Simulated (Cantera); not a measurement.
A perfectly stirred reactor is fed with C₂H₆ : O₂ : N₂ = 1 : 3.18 : 12 (molar parts), equivalence ratio 1.1, at 0.987 atm; it is adiabatic with a 775 K inlet, and is followed from long to short residence time, starting on the burning branch (τ in s: 0.2, 0.056, 0.016, 0.0046, 0.0013, 0.00038, 0.00011, 3.1e-05, 8.9e-06).

Model: GRI-Mech 3.0 (53 species, 325 reactions), integrated in Cantera.

Question: What does this change do: pressure from 0.987 atm to 4.93 atm?

Answer: 
```csv
quantity,before,after
"blow-out, bracketed by the residence times tried","burning at 31.0 µs, out at 8.90 µs","burning at 8.90 µs, the shortest tried"
x(C₂H₆) at τ = 0.200 s,4.03e-8,1.15e-8
x(O₂) at τ = 0.200 s,0.00474,0.00240
x(CH₄) at τ = 0.200 s,1.15e-7,7.18e-8
x(HO₂) at τ = 0.200 s,1.01e-6,1.07e-6
x(CH₂CO) at τ = 0.200 s,1.47e-8,4.30e-9
x(C₂H₆) at τ = 1.30 ms,5.73e-6,1.68e-6
x(O₂) at τ = 1.30 ms,0.0119,0.00487
x(CH₄) at τ = 1.30 ms,3.53e-6,4.46e-6
x(HO₂) at τ = 1.30 ms,2.35e-6,2.35e-6
x(CH₂CO) at τ = 1.30 ms,2.67e-6,6.94e-7
```
